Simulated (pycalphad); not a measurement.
# The Al-Cu system

All values are pycalphad results on the COST 507 light-alloy database (1999) (1 atm), not direct measurements. The database dates from 1999; later assessments differ in places, in temperatures and in the compounds included.

Phases 1 to 3 are ordered by rising Cu content. The map covers 227 °C to 1777 °C; reactions that its mapper missed or could not classify are not listed.

| reaction on cooling | T (°C) | Cu in phase 1 (wt.%) | Cu in phase 2 (wt.%) | Cu in phase 3 (wt.%) |
|---|---|---|---|---|
| LIQUID → BCC_A2 + FCC_A1 | (withheld) | 90.8 | (withheld) | 92.3 |
| LIQUID + BCC_A2 → GAMMA_H | 1020.3 | 83.3 | 83.6 | 84.5 |
| LIQUID + GAMMA_H → BCC_A2 | 959.2 | 78.2 | 81.0 | 82.5 |
| BCC_A2 + GAMMA_H → GAMMA_D83 | 877.4 | 79.7 | 81.2 | 81.8 |
| LIQUID + BCC_A2 → ALCU_EPSILON | (withheld) | 71.8 | 76.2 | 76.9 |
| BCC_A2 → ALCU_EPSILON + GAMMA_D83 | 836.2 | 76.5 | 78.1 | 80.4 |
| GAMMA_H → GAMMA_D83 + BCC_A2 | 781.1 | 83.8 | 83.9 | 86.5 |
| ALCU_EPSILON + GAMMA_D83 → ALCU_DELTA | 686.6 | 75.9 | 77.9 | 79.9 |
| LIQUID + ALCU_EPSILON → ALCU_ETA | 624.9 | 55.4 | 71.0 | 73.5 |
| LIQUID + ALCU_ETA → ALCU_THETA | 595.9 | 52.4 | 53.6 | 70.7 |
| ALCU_EPSILON → ALCU_ZETA + ALCU_DELTA | 582.7 | 74.2 | 74.7 | 77.9 |
| ALCU_EPSILON → ALCU_ETA + ALCU_ZETA | 579.3 | 71.1 | 73.6 | 74.2 |
| BCC_A2 → GAMMA_D83 + FCC_A1 | 564.7 | 84.1 | 88.8 | 90.1 |
| LIQUID → FCC_A1 + ALCU_THETA | 547.6 | 5.8 | 33.3 | 52.3 |

What belongs in the gaps?


- LIQUID → BCC_A2 + FCC_A1, T (°C): 1036.1
- LIQUID → BCC_A2 + FCC_A1, Cu in phase 2 (wt.%): 91.3
- LIQUID + BCC_A2 → ALCU_EPSILON, T (°C): 850.9

Database names, with the compositions (at.%) that they take in these runs: GAMMA_H: Cu 66-69 Al 31-34; GAMMA_D83: Cu 63-69 Al 31-37; ALCU_EPSILON: Cu 54-58 Al 42-46; ALCU_DELTA: Cu 60 Al 40; ALCU_ETA: Cu 50 Al 49; ALCU_THETA: Al 67 Cu 32; ALCU_ZETA: Cu 55 Al 45. FCC_A1 is fcc; BCC_A2 is bcc.
